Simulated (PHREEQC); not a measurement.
Part of a PHREEQC output (ion-association model, wateq4f.dat) (species under 1e-09 mol/kgw left out):

```
Initial solution 1.

-----------------------------Solution composition------------------------------

	Elements           Molality       Moles

	Na                1.200e-02   1.200e-02
	S(6)              1.200e-02   1.200e-02

----------------------------Description of solution----------------------------

                                       pH  =   2.135      Charge balance
                                       pe  =   4.000
                        Activity of water  =   0.999
                 Ionic strength (mol/kgw)  =   2.822e-02
                       Mass of water (kg)  =   1.000e+00
                 Total alkalinity (eq/kg)  =  -1.200e-02
                       Temperature (°C)  =  25.00
                  Electrical balance (eq)  =   3.747e-16
 Percent error, 100*(Cat-|An|)/(Cat+|An|)  =   0.00
                               Iterations  =  10
                                  Total H  = 1.110244e+02
                                  Total O  = 5.555422e+01

----------------------------Distribution of species----------------------------

                                               Log       Log       Log    mole V
   Species          Molality    Activity  Molality  Activity     Gamma  cm³/mol

   H+              8.363e-03   7.330e-03    -2.078    -2.135    -0.057      0.00
   H2O             5.551e+01   9.995e-01     1.744    -0.000     0.000     18.07
Na            1.200e-02
   Na+             1.174e-02   1.004e-02    -1.930    -1.998    -0.068     (0)
   NaSO4-          2.553e-04   2.193e-04    -3.593    -3.659    -0.066     (0)
S(6)          1.200e-02
   SO4-2           8.108e-03   4.357e-03    -2.091    -2.361    -0.270     (0)
   HSO4-           3.637e-03   3.105e-03    -2.439    -2.508    -0.069     (0)
   NaSO4-          2.553e-04   2.193e-04    -3.593    -3.659    -0.066     (0)

------------------------------Saturation indices-------------------------------

  Phase               SI** log IAP   log K(298 K,   1 atm)

  H2(g)           -12.27    -15.42   -3.15  H2
  H2O(g)           -1.51     -0.00    1.51  H2O
  Mirabilite       -5.25     -6.36   -1.11  Na2SO4:10H2O
  O2(g)           -58.65    -61.54   -2.89  O2
  Thenardite       -6.18     -6.36   -0.18  Na2SO4

**For a gas, SI = log10(fugacity). Fugacity = pressure * phi / 1 atm.
  For ideal gases, phi = 1.
```

Question: What share of the Na does its main species hold, and what mean charge does dissolved Na carry?

Answer: Na+ holds 98 % of the Na; over all its species the charge per Na is 0.96.

This is a speciation only: nothing precipitates in the calculation. Species that the database lacks are ignored. Rows of some solids may be left out of the saturation table. The pe isn't typed and stays at its default of 4, so the indices of metals, sulfur and redox gases mean little.
